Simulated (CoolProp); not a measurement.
Properties of CF3OCH3 (HFE-143m) along the isobar 11.9 bar.

Model: reference Helmholtz-energy equation of state, Akasaka 2012, in CoolProp.

```json
[
 {"T (K)": "296", "phase": "liquid", "Z": "0.04387", "cp (kJ/(kg K))": "1.459", "isothermal compressibility (1/MPa)": "0.005052"},
 {"T (K)": "309.8", "phase": "liquid", "Z": "0.04383", "cp (kJ/(kg K))": "1.518", "isothermal compressibility (1/MPa)": "0.006995"},
 {"T (K)": "323.6", "phase": "liquid", "Z": "0.04428", "cp (kJ/(kg K))": "1.605", "isothermal compressibility (1/MPa)": "0.01057"},
 {"T (K)": "337.3", "phase": "gas", "Z": "0.7878", "cp (kJ/(kg K))": "1.233", "isothermal compressibility (1/MPa)": "1.118"},
 {"T (K)": "351.1", "phase": "gas", "Z": "0.8224", "cp (kJ/(kg K))": "1.190", "isothermal compressibility (1/MPa)": "1.050"},
 {"T (K)": "364.9", "phase": "gas", "Z": "0.8490", "cp (kJ/(kg K))": "1.174", "isothermal compressibility (1/MPa)": "1.007"},
 {"T (K)": "378.7", "phase": "gas", "Z": "0.8702", "cp (kJ/(kg K))": "1.169", "isothermal compressibility (1/MPa)": "0.9770"},
 {"T (K)": "392.4", "phase": "gas", "Z": "0.8874", "cp (kJ/(kg K))": "1.172", "isothermal compressibility (1/MPa)": "0.9545"},
 {"T (K)": "406.2", "phase": "gas", "Z": "0.9018", "cp (kJ/(kg K))": "1.179", "isothermal compressibility (1/MPa)": "0.9369"},
 {"T (K)": "420", "phase": "gas", "Z": "0.9139", "cp (kJ/(kg K))": "1.188", "isothermal compressibility (1/MPa)": "0.9229"}
]
```
